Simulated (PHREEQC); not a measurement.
## Reverse-osmosis permeate (model solution)

Model water analysis in mmol/kgw, 25 °C, pH 6.39, pe -0.9: Na 0.0765; K 0.0923; Ca 0.0336; Mg 0.00303; Cl 0.0427; S(6) 0.0351; Alkalinity (meq/kgw) 0.132; Mn(2) 0.00143; Zn 0.000222; Li 0.000508; Ba 0.00575; Br 2.4e-05.

Valence states are taken as typed.

Model: ion-association model, phreeqc.dat, run in PHREEQC.

This is a speciation only: nothing precipitates in the calculation.

**Question.** What charge-balance error does the model give?

**Answer.** charge-balance error 2.5 %.

**Question.** In which forms is Mn present?

**Answer.** Mn+2 98 %, MnHCO3+ 1.1 %, MnSO4 0.5 % of the Mn.

Examples of supersaturated solids here: Barite. Others may be too. Species that the database lacks are ignored.
